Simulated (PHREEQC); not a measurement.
HCl is added in steps, without added water, to 1 kg of water holding 0.022 mol/kgw KOH, 1.2e-05 mol/kgw H4SiO4 and 0.0043 mol/kgw (CH3)4NCl, at 40 °C. Oxygen is held at 0.21 atm. CO2 from the air is kept out. Nothing may precipitate in this run.

Base run: PHREEQC, ion-association model, phreeqc.dat. Each further column changes one thing. The table gives H3SiO4- (mol/kgw).

```json
[
 {"HCl added (mol)": "0", "base": "1.02e-5", "diluted 2-fold with water": "5.51e-6", "0.021 mol/kgw NaF added": "1.02e-5", "(CH3)4NCl left out": "1.03e-5", "solids may form": "1.02e-5"},
 {"HCl added (mol)": "0.00945", "base": "1.09e-5", "diluted 2-fold with water": "5.50e-6", "0.021 mol/kgw NaF added": "1.08e-5", "(CH3)4NCl left out": "1.09e-5", "solids may form": "1.09e-5"},
 {"HCl added (mol)": "0.02205", "base": "7.67e-11", "diluted 2-fold with water": "1.72e-13", "0.021 mol/kgw NaF added": "2.61e-9", "(CH3)4NCl left out": "7.52e-11", "solids may form": "7.67e-11"},
 {"HCl added (mol)": "0.0315", "base": "4.19e-13", "diluted 2-fold with water": "9.64e-14", "0.021 mol/kgw NaF added": "0", "(CH3)4NCl left out": "4.13e-13", "solids may form": "4.19e-13"},
 {"HCl added (mol)": "0.04095", "base": "2.17e-13", "diluted 2-fold with water": "6.81e-14", "0.021 mol/kgw NaF added": "0", "(CH3)4NCl left out": "2.14e-13", "solids may form": "2.17e-13"},
 {"HCl added (mol)": "0.05355", "base": "1.35e-13", "diluted 2-fold with water": "4.97e-14", "0.021 mol/kgw NaF added": "0", "(CH3)4NCl left out": "1.33e-13", "solids may form": "1.35e-13"},
 {"HCl added (mol)": "0.063", "base": "1.06e-13", "diluted 2-fold with water": "4.16e-14", "0.021 mol/kgw NaF added": "0", "(CH3)4NCl left out": "1.05e-13", "solids may form": "1.06e-13"}
]
```

(CH3)4N+ isn't in the database: it is added as a free cation with an ion size of 4 Å. Away from 25 °C the constants follow the database's enthalpies or fits; those with neither stay at their 25 °C values. SiF6-2 is the database's only silicon fluoride. Solids allowed in the column 'solids may form': SiO2(a), Sylvite.
